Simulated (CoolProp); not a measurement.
The fluid at 397.32 K and 9.93 MPa is throttled through a valve to 2.94 MPa with no heat exchange. The same conditions are run with several fluids, on thermodynamics alone (safety and materials aside).

Computed with CoolProp (reference Helmholtz-energy equation of state of each fluid (R507A: Lemmon 2003; CH3F (R41): Lemmon 2006; carbonyl sulfide: Lemmon 2006; R1234yf: Lemmon 2022; CF4 (R14): Platzer 1990)). The equations of Platzer and Polt are older, rougher fits. Blends and air are pseudo-pure fits.

### Question
Rank R507A, CH3F (R41), carbonyl sulfide, R1234yf, CF4 (R14) by temperature change (K), highest first.

### Answer
CF4 (R14) (-17.0), R1234yf (-36.5), R507A (-53.7), CH3F (R41) (-58.0), carbonyl sulfide (-61.5)

```
fluid                                  final phase  final density (kg/m³)
----------------  --------------------------------  ---------------------
R507A                                          gas                    164
CH3F (R41)                                     gas                   42.7
carbonyl sulfide  two-phase, vapour fraction 0.567                    148
R1234yf           two-phase, vapour fraction 0.723                    295
CF4 (R14)                                      gas                   84.8
```
